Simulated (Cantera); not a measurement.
Source: NASA polynomial tables (part measured, part estimated), evaluated in Cantera. Values are per mole of reaction as written; species without (g) are pure solids or liquids, kept so even where they would boil at 1 bar.

**Question.** Between 748 and 1198 K, where is each reaction favourable under standard conditions?
- H₂O₂(g) + 2 Cs ⇌ 2 CsOH

**Answer.** 
- H₂O₂(g) + 2 Cs ⇌ 2 CsOH: ΔG° is -556 kJ at 748 K and -501 kJ at 1198 K; it stays negative (K > 1). ΔH° is -638 kJ and ΔS° -115 J/K at 1198 K.
